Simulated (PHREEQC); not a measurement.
PHREEQC input (ion-association model, phreeqc.dat):

```
SOLUTION 1
  temp 45
  units mol/kgw
  pH 7 charge
  N(5) 0.049
  Cl 0.144096
  Ca 4.8e-05
  Cu(2) 0.072
END
```

Output (species under 1e-08 mol/kgw left out):

```
Initial solution 1.

-----------------------------Solution composition------------------------------

	Elements           Molality       Moles

	Ca                4.800e-05   4.800e-05
	Cl                1.441e-01   1.441e-01
	Cu(2)             7.200e-02   7.200e-02
	N(5)              4.900e-02   4.900e-02

----------------------------Description of solution----------------------------

                                       pH  =   1.415      Charge balance
                                       pe  =   4.000
    Specific Conductance (µS/cm,  45°C)  = 40526
                        Density (g/cm³)  =   1.00042
                               Volume (L)  =   1.01235
                        Activity of water  =   0.995
                 Ionic strength (mol/kgw)  =   2.341e-01
                       Mass of water (kg)  =   1.000e+00
                 Total alkalinity (eq/kg)  =  -4.900e-02
                       Temperature (°C)  =  45.00
                  Electrical balance (eq)  =   3.155e-12
 Percent error, 100*(Cat-|An|)/(Cat+|An|)  =   0.00
                               Iterations  =  11
                                  Total H  = 1.110614e+02
                                  Total O  = 5.565322e+01

----------------------------Distribution of species----------------------------

                                               Log       Log       Log    mole V
   Species          Molality    Activity  Molality  Activity     Gamma  cm³/mol

   H+              4.900e-02   3.850e-02    -1.310    -1.415    -0.105      0.00
   H2O             5.551e+01   9.949e-01     1.744    -0.002     0.000     18.19
Ca            4.800e-05
   Ca+2            4.800e-05   1.418e-05    -4.319    -4.848    -0.530    -16.97
Cl            1.441e-01
   Cl-             1.283e-01   8.919e-02    -0.892    -1.050    -0.158     18.77
   CuCl+           1.469e-02   1.026e-02    -1.833    -1.989    -0.156     -2.68
   CuCl2           5.702e-04   6.017e-04    -3.244    -3.221     0.023     49.01
   CuCl3-          3.801e-07   2.654e-07    -6.420    -6.576    -0.156     (0)
Cu(2)         7.200e-02
   Cu+2            5.674e-02   1.707e-02    -1.246    -1.768    -0.522    -25.90
   CuCl+           1.469e-02   1.026e-02    -1.833    -1.989    -0.156     -2.68
   CuCl2           5.702e-04   6.017e-04    -3.244    -3.221     0.023     49.01
   CuCl3-          3.801e-07   2.654e-07    -6.420    -6.576    -0.156     (0)
N(5)          4.900e-02
   NO3-            4.900e-02   3.291e-02    -1.310    -1.483    -0.173     31.40

------------------------------Saturation indices-------------------------------

  Phase               SI** log IAP   log K(318 K,   1 atm)

  H2(g)           -10.93    -14.06   -3.13  H2
  H2O(g)           -1.03     -0.00    1.03  H2O
  O2(g)           -55.21    -58.22   -3.01  O2

**For a gas, SI = log10(fugacity). Fugacity = pressure * phi / 1 atm.
  For ideal gases, phi = 1.
```

Precipitation was switched off in this run. Away from 25 °C the constants follow the database's enthalpies or fits; those with neither stay at their 25 °C values. Rows of some solids may be left out of the saturation table. The pe isn't typed and stays at its default of 4, so the indices of metals, sulfur and redox gases mean little. The printed conductance leaves out ions that have no diffusion coefficient in the database. Solids whose constants lack an enthalpy keep their 25 °C log K in the table.
